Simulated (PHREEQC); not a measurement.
PHREEQC input (ion-association model, phreeqc.dat):

```
SOLUTION 1
  temp 20
  units mmol/kgw
  pH 7 charge
  N(5) 4.1
  Li 4.1
  Cl 0.204
  Al 0.068
END
```

Output (species under 1e-08 mol/kgw left out):

```
Initial solution 1.

-----------------------------Solution composition------------------------------

	Elements           Molality       Moles

	Al                6.800e-05   6.800e-05
	Cl                2.040e-04   2.040e-04
	Li                4.100e-03   4.100e-03
	N(5)              4.100e-03   4.100e-03

----------------------------Description of solution----------------------------

                                       pH  =   4.723      Charge balance
                                       pe  =   4.000
    Specific Conductance (µS/cm,  20°C)  = 408
                        Density (g/cm³)  =   0.99838
                               Volume (L)  =   1.00192
                        Activity of water  =   1.000
                 Ionic strength (mol/kgw)  =   4.471e-03
                       Mass of water (kg)  =   1.000e+00
                 Total alkalinity (eq/kg)  =   3.720e-17
                       Temperature (°C)  =  20.00
                  Electrical balance (eq)  =   2.919e-16
 Percent error, 100*(Cat-|An|)/(Cat+|An|)  =   0.00
                               Iterations  =   9
                                  Total H  = 1.110125e+02
                                  Total O  = 5.551854e+01

----------------------------Distribution of species----------------------------

                                               Log       Log       Log    mole V
   Species          Molality    Activity  Molality  Activity     Gamma  cm³/mol

   H+              2.022e-05   1.894e-05    -4.694    -4.723    -0.028      0.00
   H2O             5.551e+01   9.999e-01     1.744    -0.000     0.000     18.05
Al            6.800e-05
   Al+3            5.084e-05   2.831e-05    -4.294    -4.548    -0.254    -41.72
   AlOH+2          1.412e-05   1.069e-05    -4.850    -4.971    -0.121    -27.47
   Al(OH)2+        3.023e-06   2.820e-06    -5.520    -5.550    -0.030     (0)
   Al(OH)3         1.497e-08   1.499e-08    -7.825    -7.824     0.000     (0)
Cl            2.040e-04
   Cl-             2.040e-04   1.898e-04    -3.690    -3.722    -0.031     17.94
Li            4.100e-03
   Li+             4.100e-03   3.827e-03    -2.387    -2.417    -0.030     -1.23
N(5)          4.100e-03
   NO3-            4.100e-03   3.811e-03    -2.387    -2.419    -0.032     29.01

------------------------------Saturation indices-------------------------------

  Phase               SI** log IAP   log K(293 K,   1 atm)

  Al(OH)3(a)       -1.51      9.62   11.13  Al(OH)3
  Gibbsite          1.22      9.62    8.40  Al(OH)3
  H2(g)           -17.49    -20.57   -3.09  H2
  H2O(g)           -1.63     -0.00    1.63  H2O
  O2(g)           -50.02    -52.88   -2.85  O2

**For a gas, SI = log10(fugacity). Fugacity = pressure * phi / 1 atm.
  For ideal gases, phi = 1.
```

No solid was allowed to form. The solution is supersaturated, for example in Gibbsite (slow to form), so a real one may precipitate; this is no full list. Species that the database lacks are ignored. Rows of some solids may be left out of the saturation table. The pe isn't typed and stays at its default of 4, so the indices of metals, sulfur and redox gases mean little.
